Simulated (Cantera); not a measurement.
Input: 1 mol C2H2, 4.7 mol CO2, 0.2 mol N2, 0.021 mol O2, at 1.00 Torr.

These are equilibrium values from Cantera (NASA tables, ideal gas, pure condensed phases), not measurements of a reactor. Candidate condensed phases: C, C6H6, C7H8, C8H18, H2O; 136 gas species. Equilibrium is a limit: real reactors are often held back by kinetics, nucleation or transport. All values below are at 1023 K.

Base state: CO 0.540, CO2 0.309, H2 0.0881, H2O 0.0385, N2 0.0253 (mole fractions); condensed: gas only.

**Question.** What changes in the equilibrium state with this change: C2H2 replaced by acetone?

**Answer.** 
```
species  before   after
-------  ------  ------
CO        0.540   0.516
H2       0.0881   0.214
CO2       0.309   0.191
H2O      0.0385  0.0607
N2       0.0253  0.0183
```
The feed counts by its element totals alone.
